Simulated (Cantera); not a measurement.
What does this Cantera script print?

```python
import numpy as np
import cantera as ct

gas_names = """
    H HNO HNO2 HNO3 HO2 H2 H2O H2O2 N NH NH2 NH3 NH2OH NO NO2 NO3 N2 N2H2 N2H4 N2O O OH O2 O3 Si SiH
    SiH2 SiH3 SiH4 SiN SiO SiO2 Si2 Si2N Si3
""".split()
cond_names = """
    H2O(s) H2O(L) Si(cr) Si(L) SiO2(Lqz) SiO2(hqz) SiO2(L) Si2N2O(s) Si3N4(a)
""".split()


# ... load() reads the species with a 1 bar reference pressure and builds the phases ...
atoms = {
    'Si2H6': {'Si': 2, 'H': 6},
    'H2O': {'H': 2, 'O': 1},
    'N2': {'N': 2},
}
top_T = {'Si2N2O(s)': 2100, 'Si3N4(a)': 2400}  # K; cautious upper limits of use, not melting points


# ... equilibrate(T, P, feed) seeds the gas with the atoms and calls Mixture.equilibrate('TP', solver="vcs", rtol=1e-11, max_steps=5000) ...
results = []
P = 37  # Pa
for T in [1348, 1398, 1448, 1498, 1548, 1598, 1648, 1698, 1748, 1798, 1848, 1898, 1948, 1998]:
    for m in [8.5, 12, 16, 22, 31, 43, 59, 82]:
        feed = {'Si2H6': 1, 'H2O': 6.9, 'N2': m}  # mol
        mix = equilibrate(T, P, feed)
        results.append((T, P, feed, dict(zip(mix.species_names, mix.species_moles))))

for T, P, feed, n in results:
    print(f"{T:7g} {feed['N2']:10.4g}  " + (" + ".join(c for c in cond_names if n.get(c, 0) > 1e-12) or "gas only"))
```

Result:

```
   1348        8.5  SiO2(hqz)
   1348         12  SiO2(hqz)
   1348         16  SiO2(hqz)
   1348         22  SiO2(hqz)
   1348         31  SiO2(hqz)
   1348         43  SiO2(hqz)
   1348         59  SiO2(hqz)
   1348         82  SiO2(hqz)
   1398        8.5  SiO2(hqz)
   1398         12  SiO2(hqz)
   1398         16  SiO2(hqz)
   1398         22  SiO2(hqz)
   1398         31  SiO2(hqz)
   1398         43  SiO2(hqz)
   1398         59  SiO2(hqz)
   1398         82  SiO2(hqz)
   1448        8.5  SiO2(hqz)
   1448         12  SiO2(hqz)
   1448         16  SiO2(hqz)
   1448         22  SiO2(hqz)
   1448         31  SiO2(hqz)
   1448         43  SiO2(hqz)
   1448         59  SiO2(hqz)
   1448         82  SiO2(hqz)
   1498        8.5  SiO2(hqz)
   1498         12  SiO2(hqz)
   1498         16  SiO2(hqz)
   1498         22  SiO2(hqz)
   1498         31  SiO2(hqz)
   1498         43  SiO2(hqz)
   1498         59  SiO2(hqz)
   1498         82  SiO2(hqz)
   1548        8.5  SiO2(hqz)
   1548         12  SiO2(hqz)
   1548         16  SiO2(hqz)
   1548         22  SiO2(hqz)
   1548         31  SiO2(hqz)
   1548         43  SiO2(hqz)
   1548         59  SiO2(hqz)
   1548         82  SiO2(hqz)
   1598        8.5  SiO2(hqz)
   1598         12  SiO2(hqz)
   1598         16  SiO2(hqz)
   1598         22  SiO2(hqz)
   1598         31  SiO2(hqz)
   1598         43  SiO2(hqz)
   1598         59  SiO2(hqz)
   1598         82  SiO2(hqz)
   1648        8.5  SiO2(hqz)
   1648         12  SiO2(hqz)
   1648         16  SiO2(hqz)
   1648         22  SiO2(hqz)
   1648         31  SiO2(hqz)
   1648         43  SiO2(hqz)
   1648         59  SiO2(hqz)
   1648         82  SiO2(hqz)
   1698        8.5  SiO2(L)
   1698         12  SiO2(L)
   1698         16  SiO2(L)
   1698         22  SiO2(L)
   1698         31  SiO2(L)
   1698         43  SiO2(L)
   1698         59  SiO2(L)
   1698         82  SiO2(L)
   1748        8.5  SiO2(L)
   1748         12  SiO2(L)
   1748         16  SiO2(L)
   1748         22  SiO2(L)
   1748         31  SiO2(L)
   1748         43  SiO2(L)
   1748         59  SiO2(L)
   1748         82  SiO2(L)
   1798        8.5  SiO2(L)
   1798         12  SiO2(L)
   1798         16  SiO2(L)
   1798         22  SiO2(L)
   1798         31  SiO2(L)
   1798         43  SiO2(L)
   1798         59  SiO2(L)
   1798         82  SiO2(L)
   1848        8.5  SiO2(L)
   1848         12  SiO2(L)
   1848         16  SiO2(L)
   1848         22  SiO2(L)
   1848         31  SiO2(L)
   1848         43  SiO2(L)
   1848         59  SiO2(L)
   1848         82  SiO2(L)
   1898        8.5  SiO2(L)
   1898         12  SiO2(L)
   1898         16  SiO2(L)
   1898         22  SiO2(L)
   1898         31  SiO2(L)
   1898         43  SiO2(L)
   1898         59  gas only
   1898         82  gas only
   1948        8.5  SiO2(L)
   1948         12  gas only
   1948         16  gas only
   1948         22  gas only
   1948         31  gas only
   1948         43  gas only
   1948         59  gas only
   1948         82  gas only
   1998        8.5  gas only
   1998         12  gas only
   1998         16  gas only
   1998         22  gas only
   1998         31  gas only
   1998         43  gas only
   1998         59  gas only
   1998         82  gas only
```

Equilibrium computed with Cantera from the NASA thermochemical tables; the gas is ideal and each condensed phase is pure. The feed counts by its element totals alone. The tables hold silica as quartz up to 1696 K and as liquid above; real silica turns to tridymite and cristobalite and melts near 1996 K.
